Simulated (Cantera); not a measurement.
A closed system holds: 1 mol Ti(OiPr)4, 1.8 mol H2O, 42 mol N2, equilibrated at 1700 K and 0.0100 bar.

Equilibrium computed with Cantera from the NASA thermochemical tables; the gas is ideal and each condensed phase is pure. Candidate condensed phases: C, C6H6, C7H8, C8H18, H2O, Ti, TiC, TiN, TiO, TiO2, Ti2O3, Ti3O5, Ti4O7; 139 gas species. The feed counts by its element totals alone. TiC: taken at fixed stoichiometry. Equilibrium is a limit: real reactors are often held back by kinetics, nucleation or transport.

Base state: N2 0.659, H2 0.247, CO 0.0912, HCN 0.00148, H 0.000733, HNC 4.42e-5, C2H2 (acetylene) 1.81e-5 (mole fractions); condensed: C(graphite) + TiC(s).

### Question
What changes in the equilibrium state with this change: temperature from 1700 K to 1748.15 K?

### Answer
| species | before | after |
|---|---|---|
| N2 | 0.659 | 0.659 |
| H2 | 0.247 | 0.247 |
| CO | 0.0912 | 0.0911 |
| HCN | 0.00148 | 0.00191 |
| H | 0.000733 | 0.00114 |
| C2H2 (acetylene) | 1.81e-5 | 2.79e-5 |
| HNC | 4.42e-5 | 6.42e-5 |
| C(graphite), mol | 5.10 | 5.07 |
| TiC(s), mol | 1.00 | 1.00 |
